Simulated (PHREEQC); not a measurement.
Predominance of Fe at 25 °C: total Fe 0.0004 mol/kgw, in an inert sodium salt; pH is set by adding NaOH or an inert acid, and the ionic strength runs from 0.0024 to 0.62 mol/kgw over the map. No CO2 enters from the air. The second axis is log10 of total P in mol/kgw; Fe is present as Fe(3), under 0.21 atm of O2. The run lets Goethite, Strengite precipitate or redissolve, and no other solid.  Each point names the form that holds most of the Fe.

The numbers come from PHREEQC with the ion-association model, wateq4f.dat.

```
log total P | pH from 1 to 13 in steps of 0.75
  -1.2 | 3  2  2  2  2  1  1  1  1  1  1  1  1  1  1  1  1
 -1.53 | 3  2  2  2  2  1  1  1  1  1  1  1  1  1  1  1  1
 -1.87 | 3  2  2  2  1  1  1  1  1  1  1  1  1  1  1  1  1
  -2.2 | 3  2  2  2  1  1  1  1  1  1  1  1  1  1  1  1  1
 -2.53 | 3  2  2  1  1  1  1  1  1  1  1  1  1  1  1  1  1
 -2.87 | 3  2  2  1  1  1  1  1  1  1  1  1  1  1  1  1  1
  -3.2 | 3  2  1  1  1  1  1  1  1  1  1  1  1  1  1  1  1
 -3.53 | 4  1  1  1  1  1  1  1  1  1  1  1  1  1  1  1  1
 -3.87 | 4  1  1  1  1  1  1  1  1  1  1  1  1  1  1  1  1
  -4.2 | 4  1  1  1  1  1  1  1  1  1  1  1  1  1  1  1  1
 -4.53 | 4  1  1  1  1  1  1  1  1  1  1  1  1  1  1  1  1
 -4.87 | 4  1  1  1  1  1  1  1  1  1  1  1  1  1  1  1  1
  -5.2 | 4  1  1  1  1  1  1  1  1  1  1  1  1  1  1  1  1
```

Key: 1 = Goethite (solid), 2 = Strengite (solid), 3 = FeH2PO4+2, 4 = Fe+3.

Phases and species missing from the database can't appear, and slow reactions may keep a real system off this map. H3PO4, which wateq4f.dat lacks, is added to it with the constant of phreeqc.dat.
